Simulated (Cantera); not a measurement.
Standard-state values (1 bar) from the NASA 1993 polynomials, evaluated with Cantera. Values are per mole of reaction as written; species without (g) are pure solids or liquids, kept so even where they would boil at 1 bar.

N(g) + CrO3(g) → O3(g) + CrN, with ΔH° = -155.3 kJ and ΔS° = -143.2 J/K at 300 K.

Problem. How far is the shortcut ΔG° ≈ ΔH°(300 K) − T·ΔS°(300 K) from the full temperature-dependent value at 1398, 1423, 1448, 1473, 1498, 1523, 1548 K?

Solution. 
```
T (K)  shortcut (kJ)  full (kJ)  difference (kJ)  difference in log10 K
-----  -------------  ---------  ---------------  ---------------------
1398            44.9       35.8              9.2                  -0.34
1423            48.5       39.0              9.5                  -0.35
1448            52.1       42.2              9.8                  -0.36
1473            55.7       45.5             10.2                  -0.36
1498            59.2       48.7             10.5                  -0.37
1523            62.8       51.9             10.9                  -0.37
1548            66.4       55.1             11.3                  -0.38
```
The shortcut ignores the heat-capacity change of the reaction.
